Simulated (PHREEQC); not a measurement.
A solution holds 0.00098 mol CuSO4 and 4.8e-05 mol FeCl3 per kg of water, at 70 °C. Closed to the air; pH follows from the charge balance.

Equilibrium calculation in PHREEQC: ion-association model, phreeqc.dat.

Problem. Give the saturation index SI = log(IAP/K) of Hematite (Fe2O3), Goethite (FeOOH), before anything precipitates. Which could form?

Solution. Hematite +14.53; Goethite +6.17. Supersaturated: Hematite, Goethite. (pH 4.13.)

At this temperature some constants are extrapolated from 25 °C, and those without enthalpy data are left unchanged.

A positive SI says that a solid can form, not how fast.
